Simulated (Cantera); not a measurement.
Predominance diagram of Ba at 1502 °C against the partial pressures of O2 and F2 (log10, bar). Cantera with NASA thermochemical tables; ideal gases at 1 bar, condensed phases pure. Candidates: Ba(l), BaF2(l), BaO(s). Only these pure phases compete in this equilibrium. Not in the tables: the peroxide, oxide halides.

```
log p(F2) \ log p(O2)
        columns: -23, -21.2, -19.5, -17.7, -15.9, -14.2, -12.4, -10.6, -8.8, -7.1, -5.3, -3.5, -1.8, 0
      0  A A A A A A A A A A A A A A
   -1.3  A A A A A A A A A A A A A A
   -2.6  A A A A A A A A A A A A A A
   -3.9  A A A A A A A A A A A A A A
   -5.2  A A A A A A A A A A A A A A
   -6.5  A A A A A A A A A A A A A A
   -7.8  A A A A A A A A A A A A A A
   -9.2  A A A A A A A A A A A A A A
  -10.5  A A A A A A A A A A A A A A
  -11.8  A A A A A A A A A A A A A A
  -13.1  A A A A A A A A A A A A A A
  -14.4  A A A A A A A A A A A A A A
  -15.7  A A A A A A A A A A A A A A
    -17  A A A A A A A A A A A A A B
```

A: BaF2(l); B: BaO(s).
